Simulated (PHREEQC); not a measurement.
Model water analysis in mg/kgw, 50 °C, pH 6.3: Na 8200; K 1800; Ca 430; Mg 612; Cl 9950; S(6) as SO4 8940; Alkalinity as HCO3 0.0788; Ba 2.75; Sr 134; Si as SiO2 90.1.

Cl is adjusted to close the charge balance.
Valence states are taken as typed.

Equilibrium calculation in PHREEQC: Pitzer model, pitzer.dat.

Question: The ionic strength comes out as 0.608 mol/kgw. What activity coefficients do Cl-, H3SiO4-, Na+, K+, HCO3- get?

Answer: Cl- 0.63, H3SiO4- 0.50, Na+ 0.66, K+ 0.63, HCO3- 0.61. Single-ion values are on the MacInnes scale.

Precipitation was switched off in this run. Saturation is exceeded, for instance for Barite, Celestite; the values hold only as long as no solid forms. At this temperature some constants are extrapolated from 25 °C, and those without enthalpy data are left unchanged.
